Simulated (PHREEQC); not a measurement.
PHREEQC input (ion-association model, wateq4f.dat):

```
SOLUTION 1
  temp 25
  units mmol/kgw
  pH 7 charge
  F 49.84
  N(-3) 4.52
  Si 1.9
  S(6) 0.4
END
```

Output:

```
Initial solution 1.

-----------------------------Solution composition------------------------------

	Elements           Molality       Moles

	F                 4.984e-02   4.984e-02
	N(-3)             4.520e-03   4.520e-03
	S(6)              4.000e-04   4.000e-04
	Si                1.900e-03   1.900e-03

----------------------------Description of solution----------------------------

                                       pH  =   2.334      Charge balance
                                       pe  =   4.000
                        Activity of water  =   0.999
                 Ionic strength (mol/kgw)  =   1.181e-02
                       Mass of water (kg)  =   1.000e+00
                 Total alkalinity (eq/kg)  =  -4.612e-02
                       Temperature (°C)  =  25.00
                  Electrical balance (eq)  =  -1.574e-15
 Percent error, 100*(Cat-|An|)/(Cat+|An|)  =  -0.00
                               Iterations  =  12
                                  Total H  = 1.110690e+02
                                  Total O  = 5.550782e+01

----------------------------Distribution of species----------------------------

                                               Log       Log       Log    mole V
   Species          Molality    Activity  Molality  Activity     Gamma  cm³/mol

   H+              5.105e-03   4.635e-03    -2.292    -2.334    -0.042      0.00
   OH-             2.417e-12   2.158e-12   -11.617   -11.666    -0.049     (0)
   H2O             5.551e+01   9.992e-01     1.744    -0.000     0.000     18.07
F             4.984e-02
   HF              2.855e-02   2.863e-02    -1.544    -1.543     0.001     (0)
   F-              4.614e-03   4.119e-03    -2.336    -2.385    -0.049     (0)
   H2F2            2.130e-03   2.136e-03    -2.672    -2.670     0.001     (0)
   SiF6-2          1.900e-03   1.232e-03    -2.721    -2.909    -0.188     (0)
   HF2-            5.068e-04   4.525e-04    -3.295    -3.344    -0.049     (0)
H(0)          3.033e-16
   H2              1.517e-16   1.521e-16   -15.819   -15.818     0.001     (0)
N(-3)         4.520e-03
   NH4+            4.509e-03   4.036e-03    -2.346    -2.394    -0.048     (0)
   NH4SO4-         1.101e-05   9.880e-06    -4.958    -5.005    -0.047     (0)
   NH3             4.962e-10   4.962e-10    -9.304    -9.304     0.000     (0)
O(0)          0.000e+00
   O2              0.000e+00   0.000e+00   -60.746   -60.745     0.001     (0)
S(6)          4.000e-04
   SO4-2           2.934e-04   1.901e-04    -3.533    -3.721    -0.189     (0)
   HSO4-           9.559e-05   8.564e-05    -4.020    -4.067    -0.048     (0)
   NH4SO4-         1.101e-05   9.880e-06    -4.958    -5.005    -0.047     (0)
Si            1.900e-03
   SiF6-2          1.900e-03   1.232e-03    -2.721    -2.909    -0.188     (0)
   H4SiO4          3.592e-10   3.601e-10    -9.445    -9.444     0.001     (0)
   H3SiO4-         1.281e-17   1.146e-17   -16.892   -16.941    -0.048     (0)
   H2SiO4-2        2.580e-28   1.681e-28   -27.588   -27.774    -0.186     (0)

------------------------------Saturation indices-------------------------------

  Phase               SI** log IAP   log K(298 K,   1 atm)

  Chalcedony       -5.89     -9.44   -3.55  SiO2
  Cristobalite     -5.86     -9.44   -3.59  SiO2
  H2(g)           -12.67    -15.82   -3.15  H2
  H2O(g)           -1.51     -0.00    1.51  H2O
  NH3(g)          -11.07     -9.30    1.77  NH3
  O2(g)           -57.85    -60.74   -2.89  O2
  Quartz           -5.46     -9.44   -3.98  SiO2
  Silicagel        -6.42     -9.44   -3.02  SiO2
  SiO2(a)          -6.73     -9.44   -2.71  SiO2

**For a gas, SI = log10(fugacity). Fugacity = pressure * phi / 1 atm.
  For ideal gases, phi = 1.
```

No solid was allowed to form. wateq4f.dat counts part of the HF as a dimer, H2F2, which phreeqc.dat doesn't know; its constant is uncertain. SiF6-2 is the database's only silicon fluoride. Rows of some solids may be left out of the saturation table. The pe isn't typed and stays at its default of 4, so the indices of metals, sulfur and redox gases mean little.
